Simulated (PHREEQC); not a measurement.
0.012 g of hydrous ferric oxide (600 m²/g; 0.2 weak and 0.005 strong sites per Fe, Dzombak-Morel constants, diffuse double layer) in 1 kg of water with 0.005 mol/kgw of an inert sodium salt and 0.0019 mmol/kgw MgCl2, at 25 °C; the pH is set by adding NaOH or the inert anion's acid. Oxygen alone is held at its pressure in air (log pO2 = -0.68). CO2 from the air is kept out. Nothing may precipitate in this run.

Base run: PHREEQC, ion-association model, wateq4f.dat. Each further column changes one thing. The table gives surface charge σ (C/m²).

```tsv
pH	base	background salt from 0.005 to 0.0005 mol/kgw	oxide from 0.012 to 0.06 g/kgw	4.5e-05 mol/kgw CaCl2 added
4	0.182	0.096	0.182	0.183
5	0.090	0.038	0.090	___
6	0.038	___	0.038	0.038
7	0.013	0.004	0.013	0.013
8	0.001	0.000	0.001	0.002
9	-0.008	-0.003	-0.009	-0.005
10	-0.026	___	___	___
11	-0.072	-0.043	___	-0.009
12	-0.193	-0.178	___	-0.016
```

Q: Some entries are withheld; supply them.

A: 
- 5, 4.5e-05 mol/kgw CaCl2 added: 0.091
- 6, background salt from 0.005 to 0.0005 mol/kgw: 0.014
- 10, background salt from 0.005 to 0.0005 mol/kgw: -0.010
- 10, oxide from 0.012 to 0.06 g/kgw: -0.030
- 10, 4.5e-05 mol/kgw CaCl2 added: -0.007
- 11, oxide from 0.012 to 0.06 g/kgw: -0.079
- 12, oxide from 0.012 to 0.06 g/kgw: -0.210

 In at least one series the solution becomes supersaturated in solids that the run did not let form, among them Brucite.
